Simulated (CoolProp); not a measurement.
The fluid at 293.15 K and 17.2 MPa flows at 1.4 m/s in a round tube of 25 mm bore and 0.25 µm roughness, fully developed (64/Re and Nu = 3.66 if laminar; Colebrook and Gnielinski if turbulent). The same conditions are run with several fluids, on thermodynamics alone (safety and materials aside).

The numbers come from the reference Helmholtz-energy equation of state of each fluid (n-dodecane: Lemmon 2004; R142b: Lemmon 2006; R125: Lemmon 2005; propane: Lemmon 2009; R152A: Outcalt 1996) in CoolProp.

Q: Rank n-dodecane, R142b, R125, propane, R152A by Reynolds number, highest first.

A: R125 (214000), R152A (155000), propane (144000), R142b (138000), n-dodecane (14600)

```
fluid       Darcy friction factor  pressure drop (Pa/m)  heat-transfer coefficient (W/(m² K))  mass flow (kg/h)
----------  ---------------------  --------------------  ------------------------------------  ----------------
n-dodecane                 0.0280                   836                                  1060              1880
R142b                      0.0169                   776                                  2260              2900
R125                       0.0155                   817                                  2490              3320
propane                    0.0168                   351                                  2390              1320
R152A                      0.0165                   620                                  2760              2370
```

Transport values come from each fluid's own correlations; those of R142b, R152A are estimates that may be off by 10 % or more.
